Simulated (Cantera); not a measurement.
# Stirred combustor or abatement burner

A perfectly stirred reactor is fed with C2H6 : O2 : N2 = 1 : 4.61 : 32.2 (molar parts), at 2.00 bar; it is adiabatic with a 375 K inlet, and is followed from long to short residence time, starting on the burning branch (τ in s: 0.026, 0.011, 0.0045, 0.0019, 0.00079, 0.00033, 0.00014, 5.8e-05, 2.4e-05, 1e-05, 4.3e-06).

Detailed kinetics in Cantera: GRI-Mech 3.0 (53 species, 325 reactions).

```json
[
 {"τ (s)": "0.026", "T (K)": "1463", "x C2H6": "8.46e-6", "x O2": "0.0295", "x OH": "0.000415", "x CH2": "5.74e-8", "x NO": "2.39e-6"},
 {"τ (s)": "0.011", "T (K)": "1454", "x C2H6": "1.55e-5", "x O2": "0.0300", "x OH": "0.000501", "x CH2": "1.42e-7", "x NO": "2.03e-6"},
 {"τ (s)": "0.0045", "T (K)": "1435", "x C2H6": "3.15e-5", "x O2": "0.0311", "x OH": "0.000564", "x CH2": "3.46e-7", "x NO": "1.76e-6"},
 {"τ (s)": "0.0019", "T (K)": "1386", "x C2H6": "9.16e-5", "x O2": "0.0345", "x OH": "0.000445", "x CH2": "7.53e-7", "x NO": "9.57e-7"},
 {"τ (s)": "0.00079", "T (K)": "375", "x C2H6": "0.0264", "x O2": "0.122", "x OH": "<1e-12", "x CH2": "<1e-12", "x NO": "<1e-12"},
 {"τ (s)": "0.00033", "T (K)": "375", "x C2H6": "0.0264", "x O2": "0.122", "x OH": "<1e-12", "x CH2": "<1e-12", "x NO": "<1e-12"},
 {"τ (s)": "0.00014", "T (K)": "375", "x C2H6": "0.0264", "x O2": "0.122", "x OH": "<1e-12", "x CH2": "<1e-12", "x NO": "<1e-12"},
 {"τ (s)": "5.8e-5", "T (K)": "375", "x C2H6": "0.0264", "x O2": "0.122", "x OH": "<1e-12", "x CH2": "<1e-12", "x NO": "<1e-12"},
 {"τ (s)": "2.4e-5", "T (K)": "375", "x C2H6": "0.0264", "x O2": "0.122", "x OH": "<1e-12", "x CH2": "<1e-12", "x NO": "<1e-12"},
 {"τ (s)": "1.0e-5", "T (K)": "375", "x C2H6": "0.0264", "x O2": "0.122", "x OH": "<1e-12", "x CH2": "<1e-12", "x NO": "<1e-12"},
 {"τ (s)": "4.3e-6", "T (K)": "375", "x C2H6": "0.0264", "x O2": "0.122", "x OH": "<1e-12", "x CH2": "<1e-12", "x NO": "<1e-12"}
]
```
x: mole fraction; the columns are a selection and need not sum to one.
